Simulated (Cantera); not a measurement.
Standard-state values (1 bar) from the NASA 1993 polynomials, evaluated with Cantera. Values are per mole of reaction as written; species without (g) are pure solids or liquids, kept so even where they would boil at 1 bar.

Q: Between 300 and 1398 K, where is each reaction favourable under standard conditions?
- Cl2(g) + 2 CsOH → 2 Cs(g) + 2 HCl(g) + O2(g)

A: 
- Cl2(g) + 2 CsOH → 2 Cs(g) + 2 HCl(g) + O2(g): ΔG° is 649 kJ at 300 K and 194 kJ at 1398 K; it stays positive (K < 1). ΔH° is 711 kJ and ΔS° 370 J/K at 1398 K.
